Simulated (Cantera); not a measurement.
Standard-state values (1 bar) from the NASA 1993 polynomials, evaluated with Cantera. Values are per mole of reaction as written; species without (g) are pure solids or liquids, kept so even where they would boil at 1 bar.

Between 798 and 998 K, where is each reaction favourable under standard conditions?
- 2 NO(g) + 4 LiCl = N₂(g) + 4 Cl(g) + 2 Li₂O
- N₂(g) + 4 Li₂O = 2 NO₂(g) + 8 Li(g)


- 2 NO(g) + 4 LiCl = N₂(g) + 4 Cl(g) + 2 Li₂O: ΔG° is 529 kJ at 798 K and 489 kJ at 998 K; it stays positive (K < 1). ΔH° is 644 kJ and ΔS° 155 J/K at 998 K.
- N₂(g) + 4 Li₂O = 2 NO₂(g) + 8 Li(g): ΔG° is 2754 kJ at 798 K and 2516 kJ at 998 K; it stays positive (K < 1). ΔH° is 3690 kJ and ΔS° 1176 J/K at 998 K.
